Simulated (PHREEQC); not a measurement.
Part of a PHREEQC output (ion-association model, phreeqc.dat) (species under 1e-09 mol/kgw left out):

```
Initial solution 1.

-----------------------------Solution composition------------------------------

	Elements           Molality       Moles

	Ca                1.000e-01   1.000e-01
	Cl                2.000e-01   2.000e-01
	F                 1.260e-04   1.260e-04
	Na                4.200e-05   4.200e-05
	Si                2.100e-05   2.100e-05

----------------------------Description of solution----------------------------

                                       pH  =   4.219      Charge balance
                                       pe  =   4.000
    Specific Conductance (µS/cm,  25°C)  = 18396
                        Density (g/cm³)  =   1.00610
                               Volume (L)  =   1.00497
                        Activity of water  =   0.995
                 Ionic strength (mol/kgw)  =   3.001e-01
                       Mass of water (kg)  =   1.000e+00
                 Total alkalinity (eq/kg)  =  -8.400e-05
                       Temperature (°C)  =  25.00
                  Electrical balance (eq)  =   2.411e-16
 Percent error, 100*(Cat-|An|)/(Cat+|An|)  =   0.00
                               Iterations  =   9
                                  Total H  = 1.110126e+02
                                  Total O  = 5.550630e+01

----------------------------Distribution of species----------------------------

                                               Log       Log       Log    mole V
   Species          Molality    Activity  Molality  Activity     Gamma  cm³/mol

   H+              7.721e-05   6.039e-05    -4.112    -4.219    -0.107      0.00
   H2O             5.551e+01   9.949e-01     1.744    -0.002     0.000     18.07
Ca            1.000e-01
   Ca+2            1.000e-01   2.892e-02    -1.000    -1.539    -0.539    -17.06
Cl            2.000e-01
   Cl-             2.000e-01   1.371e-01    -0.699    -0.863    -0.164     18.55
F             1.260e-04
   F-              1.192e-04   8.033e-05    -3.924    -4.095    -0.171     -0.83
   HF              6.790e-06   7.276e-06    -5.168    -5.138     0.030     12.50
   HF2-            3.057e-09   2.242e-09    -8.515    -8.649    -0.135     22.55
   NaF             1.323e-09   1.418e-09    -8.878    -8.848     0.030      7.26
Na            4.200e-05
   Na+             4.200e-05   3.067e-05    -4.377    -4.513    -0.137     -0.81
   NaF             1.323e-09   1.418e-09    -8.878    -8.848     0.030      7.26
Si            2.100e-05
   H4SiO4          2.100e-05   2.250e-05    -4.678    -4.648     0.030     52.08

------------------------------Saturation indices-------------------------------

  Phase               SI** log IAP   log K(298 K,   1 atm)

  Chalcedony       -1.09     -4.64   -3.55  SiO2
  Fluorite          0.87     -9.73  -10.60  CaF2
  H2(g)           -16.49    -19.59   -3.10  H2
  H2O(g)           -1.51     -0.00    1.50  H2O
  Halite           -6.95     -5.38    1.57  NaCl
  O2(g)           -50.32    -53.21   -2.89  O2
  Quartz           -0.66     -4.64   -3.98  SiO2
  SiO2(a)          -1.93     -4.64   -2.71  SiO2

**For a gas, SI = log10(fugacity). Fugacity = pressure * phi / 1 atm.
  For ideal gases, phi = 1.
```

Problem. What share of the F does its main species hold, and what mean charge does dissolved F carry?

Solution. F- holds 95 % of the F; over all its species the charge per F is -0.95.

This is a speciation only: nothing precipitates in the calculation. Examples of supersaturated solids here: Fluorite. Others may be too. SiF6-2 is the database's only silicon fluoride. Rows of some solids may be left out of the saturation table. The pe isn't typed and stays at its default of 4, so the indices of metals, sulfur and redox gases mean little.
